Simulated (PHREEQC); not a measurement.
Consider water at 25 °C with 0.0099 mol SrCl2, 0.00012 mol CO2 and 0.61 mol MgSO4 per kg of water. Closed to the air; pH follows from the charge balance.

The numbers come from PHREEQC with the ion-association model, phreeqc.dat.

```json
{
  "pH": "5.31",
  "ionic_strength": "0.849 mol/kgw",
  "activity_of_water": "0.986",
  "density": "1.070 g/cm³"
}
```

```tsv
species	molality	activity	log γ
MgSO4	0.400	0.486	0.085
Mg+2	0.210	0.0613	-0.536
SO4-2	0.205	0.0338	-0.782
Cl-	0.0198	0.0122	-0.209
SrSO4	0.00558	0.00679	0.085
Sr+2	0.00432	0.00103	-0.622
CO2	9.27e-5	0.000113	0.085
HSO4-	2.09e-5	1.61e-5	-0.115
HCO3-	1.53e-5	1.01e-5	-0.178
MgHCO3+	1.18e-5	7.26e-6	-0.213
H+	6.52e-6	4.88e-6	-0.126
SrHCO3+	2.40e-7	1.59e-7	-0.178
MgOH+	6.47e-8	4.49e-8	-0.158
MgCO3	4.68e-9	5.69e-9	0.085
OH-	3.46e-9	2.04e-9	-0.228
```

This is a speciation only: nothing precipitates in the calculation. Examples of supersaturated solids here: Celestite. Others may be too. The ionic strength is past about 0.7 mol/kgw, beyond the range of this activity model, so the values are rough. Species that the database lacks are ignored.
